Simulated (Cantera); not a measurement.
Source: NASA polynomial tables (part measured, part estimated), evaluated in Cantera. Values are per mole of reaction as written; species without (g) are pure solids or liquids, kept so even where they would boil at 1 bar.

Q: Between 1575 and 1825 K, where is each reaction favourable under standard conditions?
- N(g) + Al = AlN

A: 
- N(g) + Al = AlN: ΔG° is -519 kJ at 1575 K and -473 kJ at 1825 K; it stays negative (K > 1). ΔH° is -808 kJ and ΔS° -184 J/K at 1825 K.
